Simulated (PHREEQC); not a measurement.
0.25 g of hydrous ferric oxide (600 m²/g; 0.2 weak and 0.005 strong sites per Fe, Dzombak-Morel constants, diffuse double layer) in 1 kg of water with 0.1 mol/kgw of an inert sodium salt, at 25 °C; the pH is set by adding NaOH or the inert anion's acid. O2 is buffered at 0.21 atm. CO2 from the air is kept out. Nothing may precipitate in this run.

Base run: PHREEQC, ion-association model, wateq4f.dat. Each further column changes one thing. The table gives surface potential ψ (mV).

| pH | base | background salt from 0.1 to 0.01 mol/kgw | oxide from 0.25 to 1.2 g/kgw | 0.0012 mol/kgw NaAsO2 added |
|---|---|---|---|---|
| 3 | 153 | 203 | 152 | 116 |
| 4.33 | 142 | 175 | 141 | 76 |
| 5 | 126 | 152 | 126 | 55 |
| 5.67 | 105 | 125 | 105 | 36 |
| 7 | 52 | 61 | 52 | 11 |
| 8.33 | -11 | -12 | -11 | -2 |
| 9 | -42 | -49 | -42 | -10 |
| 9.67 | -72 | -84 | -72 | -30 |
| 11 | -120 | -143 | -120 | -103 |

The oxide is taken as insoluble; below pH 4 it would dissolve.
